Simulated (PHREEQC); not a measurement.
## Spent oxide etchant: an equilibrium model

Make-up at 50 °C: 0.0065 mol HF, 0.053 mol (NH4)2SiF6, 5.4e-05 mol H3BO3 and 0.013 mol HCl per kg of water. Closed to the air; pH follows from the charge balance.

Equilibrium calculation in PHREEQC: ion-association model, wateq4f.dat.

**Question.** Give the saturation index SI = log(IAP/K) of SiO2(a) (SiO2), Chalcedony (SiO2), Quartz (SiO2), before anything precipitates. Which could form?

**Answer.** SiO2(a) -0.52; Chalcedony +0.24; Quartz +0.59. Supersaturated: Chalcedony, Quartz. (pH 2.02.)

At this temperature some constants are extrapolated from 25 °C, and those without enthalpy data are left unchanged. SiF6-2 is the database's only silicon fluoride. Real BF4- forms and hydrolyses slowly; the run takes it at equilibrium.
